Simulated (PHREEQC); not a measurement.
PHREEQC input (ion-association model, phreeqc.dat):

```
SOLUTION 1
  temp 25
  units mol/kgw
  pH 7 charge
  N(5) 0.0483
  Pb 0.023
  Na 0.00254
  S(6) 0.00012
END
```

Output:

```
Initial solution 1.

-----------------------------Solution composition------------------------------

	Elements           Molality       Moles

	N(5)              4.830e-02   4.830e-02
	Na                2.540e-03   2.540e-03
	Pb                2.300e-02   2.300e-02
	S(6)              1.200e-04   1.200e-04

----------------------------Description of solution----------------------------

                                       pH  =   4.758      Charge balance
                                       pe  =   4.000
    Specific Conductance (µS/cm,  25°C)  = 4680
                        Density (g/cm³)  =   1.00383
                               Volume (L)  =   1.00398
                        Activity of water  =   0.999
                 Ionic strength (mol/kgw)  =   6.163e-02
                       Mass of water (kg)  =   1.000e+00
                 Total alkalinity (eq/kg)  =  -6.406e-15
                       Temperature (°C)  =  25.00
                  Electrical balance (eq)  =  -1.188e-13
 Percent error, 100*(Cat-|An|)/(Cat+|An|)  =  -0.00
                               Iterations  =   7
                                  Total H  = 1.110125e+02
                                  Total O  = 5.565162e+01

----------------------------Distribution of species----------------------------

                                               Log       Log       Log    mole V
   Species          Molality    Activity  Molality  Activity     Gamma  cm³/mol

   H+              2.066e-05   1.746e-05    -4.685    -4.758    -0.073      0.00
   OH-             7.264e-10   5.790e-10    -9.139    -9.237    -0.099     -3.84
   H2O             5.551e+01   9.988e-01     1.744    -0.001     0.000     18.07
H(0)          4.256e-21
   H2              2.128e-21   2.158e-21   -20.672   -20.666     0.006     28.61
N(5)          4.830e-02
   NO3-            4.344e-02   3.437e-02    -1.362    -1.464    -0.102     29.70
   PbNO3+          4.856e-03   3.929e-03    -2.314    -2.406    -0.092     (0)
Na            2.540e-03
   Na+             2.540e-03   2.065e-03    -2.595    -2.685    -0.090     -1.18
   NaSO4-          2.302e-07   1.880e-07    -6.638    -6.726    -0.088     15.67
   NaOH            1.179e-22   1.195e-22   -21.929   -21.922     0.006     (0)
O(0)          0.000e+00
   O2              0.000e+00   0.000e+00   -51.055   -51.049     0.006     30.40
Pb            2.300e-02
   Pb+2            1.804e-02   7.728e-03    -1.744    -2.112    -0.368    -14.97
   PbNO3+          4.856e-03   3.929e-03    -2.314    -2.406    -0.092     (0)
   PbSO4           7.786e-05   7.897e-05    -4.109    -4.103     0.006     (0)
   PbOH+           1.065e-05   8.621e-06    -4.972    -5.064    -0.092     (0)
   Pb2OH+3         1.004e-05   1.492e-06    -4.998    -5.826    -0.828     (0)
   Pb(SO4)2-2      1.757e-08   7.530e-09    -7.755    -8.123    -0.368     (0)
   Pb(OH)2         1.892e-10   1.919e-10    -9.723    -9.717     0.006     (0)
   Pb3(OH)4+2      1.521e-11   6.517e-12   -10.818   -11.186    -0.368     (0)
   Pb(OH)3-        1.558e-16   1.260e-16   -15.808   -15.900    -0.092     (0)
   Pb(OH)4-2       3.854e-23   1.652e-23   -22.414   -22.782    -0.368     (0)
S(6)          1.200e-04
   PbSO4           7.786e-05   7.897e-05    -4.109    -4.103     0.006     (0)
   SO4-2           4.184e-05   1.817e-05    -4.378    -4.741    -0.362     15.33
   NaSO4-          2.302e-07   1.880e-07    -6.638    -6.726    -0.088     15.67
   HSO4-           3.812e-08   3.084e-08    -7.419    -7.511    -0.092     40.48
   Pb(SO4)2-2      1.757e-08   7.530e-09    -7.755    -8.123    -0.368     (0)

------------------------------Saturation indices-------------------------------

  Phase               SI** log IAP   log K(298 K,   1 atm)

  Anglesite         0.94     -6.85   -7.79  PbSO4
  H2(g)           -17.56    -20.67   -3.10  H2
  H2O(g)           -1.50     -0.00    1.50  H2O
  O2(g)           -48.16    -51.05   -2.89  O2
  Pb(OH)2          -0.75      7.40    8.15  Pb(OH)2

**For a gas, SI = log10(fugacity). Fugacity = pressure * phi / 1 atm.
  For ideal gases, phi = 1.
```

No solid was allowed to form. Examples of supersaturated solids here: Anglesite. Others may be too. Rows of some solids may be left out of the saturation table. The pe isn't typed and stays at its default of 4, so the indices of metals, sulfur and redox gases mean little. The printed conductance leaves out ions that have no diffusion coefficient in the database.
